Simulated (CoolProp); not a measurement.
R1234ze(Z) at 298.15 K and 0.109 MPa is compressed adiabatically to 0.771 MPa with isentropic efficiency 0.75. Each further row changes one setting.

Values from CoolProp's reference Helmholtz-energy equation of state, Akasaka 2019.

| case | work (kJ/kg) | final temperature (K) | final density (kg/m³) |
|---|---|---|---|
| as stated | 56.6 | 373.5 | 33.0 |
| efficiency 1 | 42.4 | 360.6 | 35.2 |
| efficiency 0.65 | 65.3 | 381.4 | 31.9 |
